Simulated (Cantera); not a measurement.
An adiabatic, constant-pressure homogeneous reactor starts with C2H4 : O2 : N2 = 1 : 1.2 : 4.51 (molar parts), equivalence ratio 2.5, at 1750 K and 1.00 atm.

Computed with Cantera and GRI-Mech 3.0 (53 species, 325 reactions). GRI-Mech 3.0 was tuned for natural gas; its chemistry of ethylene as a main component is partial and can be far from experiment.

### Question
Predict: time of steepest temperature rise; temperature at 1.00 s; equilibrium temperature; x(O2) at 1.00 s; x(H2O2) at 1.00 s; x(HO2) at 1.00 s.

### Answer
```
Item                                                                 Value
---------------------------------  ---------------------------------------
time of steepest temperature rise                                  13.3 µs
temperature at 1.00 s                                               2739 K
equilibrium temperature                                             2739 K
x(O2) at 1.00 s                    1.28e-5 (gas-phase equilibrium 1.28e-5)
x(H2O2) at 1.00 s                  1.52e-9 (gas-phase equilibrium 1.52e-9)
x(HO2) at 1.00 s                   1.07e-8 (gas-phase equilibrium 1.07e-8)
```
